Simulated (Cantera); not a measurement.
Cantera with NASA thermochemical tables; ideal gases at 1 bar, condensed phases pure. Values are per mole of reaction as written; species without (g) are pure solids or liquids, kept so even where they would boil at 1 bar. TiC, TiO: taken at fixed stoichiometry.

Task: Between 1375 and 2725 K, where is each reaction favourable under standard conditions?
- TiC + 2 TiO2 ⇌ CO(g) + 3 TiO

Result: 
- TiC + 2 TiO2 ⇌ CO(g) + 3 TiO: ΔG° is 91 kJ at 1375 K and -188 kJ at 2725 K; it changes sign between 1825 and 1975 K. ΔH° is 357 kJ and ΔS° 200 J/K at 2725 K.
